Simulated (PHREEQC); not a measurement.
Part of a PHREEQC output (ion-association model, wateq4f.dat) (species under 1e-09 mol/kgw left out):

```
Initial solution 1.

-----------------------------Solution composition------------------------------

	Elements           Molality       Moles

	Cl                2.200e-04   2.200e-04
	Mn(2)             1.100e-04   1.100e-04
	Tma               1.400e-03   1.400e-03

----------------------------Description of solution----------------------------

                                       pH  =   9.786      Charge balance
                                       pe  =   4.000
                        Activity of water  =   1.000
                 Ionic strength (mol/kgw)  =   1.548e-03
                       Mass of water (kg)  =   1.000e+00
                 Total alkalinity (eq/kg)  =   1.400e-03
                       Temperature (°C)  =  76.00
                  Electrical balance (eq)  =   1.518e-18
 Percent error, 100*(Cat-|An|)/(Cat+|An|)  =   0.00
                               Iterations  =   7
                                  Total H  = 1.110138e+02
                                  Total O  = 5.550762e+01

----------------------------Distribution of species----------------------------

                                               Log       Log       Log    mole V
   Species          Molality    Activity  Molality  Activity     Gamma  cm³/mol

   OH-             1.309e-03   1.247e-03    -2.883    -2.904    -0.021     (0)
   H2O             5.551e+01   9.999e-01     1.744    -0.000     0.000     18.49
Cl            2.200e-04
   Cl-             2.200e-04   2.095e-04    -3.658    -3.679    -0.021     (0)
   MnCl+           1.419e-08   1.353e-08    -7.848    -7.869    -0.021     (0)
Mn(2)         1.100e-04
   MnOH+           9.082e-05   8.656e-05    -4.042    -4.063    -0.021     (0)
   Mn+2            1.917e-05   1.585e-05    -4.717    -4.800    -0.082     (0)
   MnCl+           1.419e-08   1.353e-08    -7.848    -7.869    -0.021     (0)
Tma           1.400e-03
   Tma+            1.400e-03   1.333e-03    -2.854    -2.875    -0.021     (0)

------------------------------Saturation indices-------------------------------

  Phase               SI** log IAP   log K(349 K,   1 atm)

  Birnessite       -1.26     42.34   43.60  MnO2
  H2(g)           -27.57    -30.91   -3.34  H2
  H2O(g)           -0.38     -0.00    0.38  H2O
  Hausmannite      21.63     71.88   50.25  Mn3O4
  Manganite         3.22     28.56   25.34  MnOOH
  MnCl2:4H2O      -16.73    -12.16    4.57  MnCl2:4H2O
  Nsutite          -0.22     42.34   42.56  MnO2
  O2(g)           -13.41    -16.51   -3.10  O2
  Pyrochroite      -0.43     14.77   15.20  Mn(OH)2
  Pyrolusite        7.93     42.34   34.41  MnO2

**For a gas, SI = log10(fugacity). Fugacity = pressure * phi / 1 atm.
  For ideal gases, phi = 1.
```

**Question.** What share of the Mn does its main species hold, and what mean charge does dissolved Mn carry?

**Answer.** MnOH+ holds 83 % of the Mn; over all its species the charge per Mn is 1.17.

No solid was allowed to form. (CH3)4N+ isn't in the database: it is added as a free cation with an ion size of 4 Å. Constants without temperature data keep their 25 °C values here. Rows of some solids may be left out of the saturation table. The pe isn't typed and stays at its default of 4, so the indices of metals, sulfur and redox gases mean little. Solids whose constants lack an enthalpy keep their 25 °C log K in the table.
